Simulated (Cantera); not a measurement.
Input (Python, Cantera):

```python
import numpy as np
import cantera as ct

gas = ct.Solution("gri30.yaml")
gas.TPX = 348, 43000, {'C2H6': 1, 'O2': 1.9, 'N2': 9.25}
flame = ct.FreeFlame(gas, width=0.072)
flame.set_refine_criteria(ratio=3, slope=0.08, curve=0.16)
flame.transport_model = "mixture-averaged"
flame.solve(loglevel=0, auto=True)
z, T = flame.grid, flame.T
thick = (T[-1] - T[0]) / np.gradient(T, z).max()
show = ['C2H6', 'O2', 'N2O', 'H2O2', 'C2H2', 'HCN']
print(f"laminar burning velocity  {flame.velocity[0] * 100:.3f} cm/s")
print(f"burnt temperature         {T[-1]:.1f} K")
print(f"thermal thickness         {thick * 1e3:.4f} mm")
print(f"grid points               {len(z)}")
z0 = z[flame.heat_release_rate.argmax()]
print(f"{'z/mm':>9s}{'T/K':>9s}{'u/(m/s)':>9s}" + "".join(f"{s:>11s}" for s in show))
rows = []
for k in (-3, -2, -1.5, -1, -0.5, -0.25, 0, 0.25, 0.5, 1, 2, 4, 8):
    zz = z0 + k * thick
    rows.append([k * thick, np.interp(zz, z, T), np.interp(zz, z, flame.velocity),
                 *(np.interp(zz, z, flame.X[gas.species_index(s)]) for s in show)])
    print(f"{rows[-1][0] * 1e3:9.3f}{rows[-1][1]:9.1f}{rows[-1][2]:9.3f}" + "".join(f"{x:11.3e}" for x in rows[-1][3:]))
```

Result:

```
laminar burning velocity  7.587 cm/s
burnt temperature         1614.1 K
thermal thickness         4.1440 mm
grid points               119
     z/mm      T/K  u/(m/s)       C2H6         O2        N2O       H2O2       C2H2        HCN
  -12.432    348.4    0.076  8.191e-02  1.555e-01  1.181e-13  1.022e-07  2.053e-07  3.669e-11
   -8.288    353.7    0.078  8.123e-02  1.539e-01  2.745e-12  1.435e-06  4.196e-06  8.587e-10
   -6.216    375.2    0.084  8.012e-02  1.509e-01  2.093e-11  7.598e-06  2.915e-05  6.550e-09
   -4.144    480.2    0.109  7.558e-02  1.396e-01  1.864e-10  4.304e-05  2.316e-04  5.708e-08
   -2.072    824.8    0.195  5.343e-02  1.003e-01  1.257e-09  1.771e-04  1.408e-03  3.589e-07
   -1.036   1111.7    0.270  2.651e-02  6.334e-02  2.632e-09  1.822e-04  2.852e-03  7.215e-07
    0.000   1394.7    0.347  2.955e-03  2.538e-02  3.950e-09  3.670e-06  5.519e-03  1.308e-06
    1.036   1527.8    0.382  1.907e-04  8.449e-03  2.869e-09  8.043e-08  7.895e-03  2.061e-06
    2.072   1573.5    0.394  6.589e-05  3.400e-03  1.613e-09  1.877e-08  8.363e-03  2.503e-06
    4.144   1599.4    0.400  2.104e-05  9.758e-04  5.978e-10  3.695e-09  8.458e-03  2.731e-06
    8.288   1609.1    0.403  5.552e-06  2.388e-04  1.655e-10  6.043e-10  8.456e-03  2.775e-06
   16.576   1612.4    0.403  1.871e-06  5.248e-05  3.648e-11  9.746e-11  8.403e-03  2.775e-06
   33.152   1613.8    0.404  1.161e-06  6.163e-06  5.942e-12  1.074e-11  8.309e-03  2.766e-06
```

Computed with Cantera and GRI-Mech 3.0 (53 species, 325 reactions). Burning velocities carry a grid error of a few per cent, more on coarse grids.
